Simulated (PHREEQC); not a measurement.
Predominance of Al at 10 °C: total Al 0.001 mol/kgw, in an inert sodium salt; pH is set by adding NaOH or an inert acid, and the ionic strength runs from 0.0040 to 0.14 mol/kgw over the map. No CO2 enters from the air. The second axis is log10 of total F in mol/kgw; Al is present as Al, under 0.21 atm of O2. Only these solids could form: Gibbsite.  Each point names the form that holds most of the Al.

Model: ion-association model, wateq4f.dat, run in PHREEQC.

```
log total F | pH from 1 to 13 in steps of 1
  -2.6 | dddddfaaaaacc
  -3.1 | eeeeaaaaaaacc
  -3.6 | bbbbaaaaaaacc
  -4.1 | bbbbaaaaaaacc
  -4.6 | bbbbaaaaaaacc
  -5.1 | bbbbaaaaaaacc
  -5.6 | bbbbaaaaaaacc
  -6.1 | bbbbaaaaaaacc
  -6.6 | bbbbaaaaaaacc
  -7.1 | bbbbaaaaaaacc
  -7.6 | bbbbaaaaaaacc
  -8.1 | bbbbaaaaaaacc
  -8.6 | bbbbaaaaaaacc
```

Key: a = Gibbsite (solid), b = Al+3, c = Al(OH)4-, d = AlF2+, e = AlF+2, f = AlF3 (aq).

Phases and species missing from the database can't appear, and slow reactions may keep a real system off this map. At this temperature some constants are extrapolated from 25 °C, and those without enthalpy data are left unchanged. Fluoro complexes past AlF4- and FeF3 are missing from the database.
